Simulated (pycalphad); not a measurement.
C-Ti solution, phase LIQUID, at 3250 K; mixing quantities and activities refer to the pure elements in the same phase at that temperature, stable or not. Over part of the range this solution is metastable.

All values are pycalphad results on the COST 507 light-alloy database (1999) (1 atm), not direct measurements. The database dates from 1999; later assessments differ in places, in temperatures and in the compounds included.

The enthalpy of mixing at x = 0.5 is -53.67 kJ/mol.

Problem. Take a regular solution with Ω = 4 ΔH(0.5). How do its activities of Ti, and those of an ideal solution, compare with the assessed ones?

Solution. Ω = -214.7 kJ/mol, a = x exp[Ω(1 − x)²/RT].

```json
[
 {"x(Ti)": "0.02", "ideal": "0.02", "regular": "9.71e-6", "assessed": "1.86e-6", "assessed / regular": "0.19"},
 {"x(Ti)": "0.05", "ideal": "0.05", "regular": "3.85e-5", "assessed": "8.13e-6", "assessed / regular": "0.21"},
 {"x(Ti)": "0.1", "ideal": "0.1", "regular": "0.000160", "assessed": "3.98e-5", "assessed / regular": "0.25"},
 {"x(Ti)": "0.2", "ideal": "0.2", "regular": "0.00124", "assessed": "0.000411", "assessed / regular": "0.33"},
 {"x(Ti)": "0.3", "ideal": "0.3", "regular": "0.00612", "assessed": "0.00263", "assessed / regular": "0.43"},
 {"x(Ti)": "0.4", "ideal": "0.4", "regular": "0.0229", "assessed": "0.0123", "assessed / regular": "0.54"},
 {"x(Ti)": "0.5", "ideal": "0.5", "regular": "0.0686", "assessed": "0.0446", "assessed / regular": "0.65"},
 {"x(Ti)": "0.6", "ideal": "0.6", "regular": "0.168", "assessed": "0.128", "assessed / regular": "0.76"},
 {"x(Ti)": "0.7", "ideal": "0.7", "regular": "0.342", "assessed": "0.293", "assessed / regular": "0.86"},
 {"x(Ti)": "0.8", "ideal": "0.8", "regular": "0.582", "assessed": "0.543", "assessed / regular": "0.93"},
 {"x(Ti)": "0.9", "ideal": "0.9", "regular": "0.831", "assessed": "0.817", "assessed / regular": "0.98"},
 {"x(Ti)": "0.95", "ideal": "0.95", "regular": "0.931", "assessed": "0.927", "assessed / regular": "1.00"},
 {"x(Ti)": "0.98", "ideal": "0.98", "regular": "0.977", "assessed": "0.976", "assessed / regular": "1.00"}
]
```
The regular model is symmetric and has no excess entropy; the assessment has an excess entropy of 3.6 J/(mol K) at x = 0.5, and ΔH = -34.35 at x = 0.2 against -34.35 kJ/mol at 0.8.
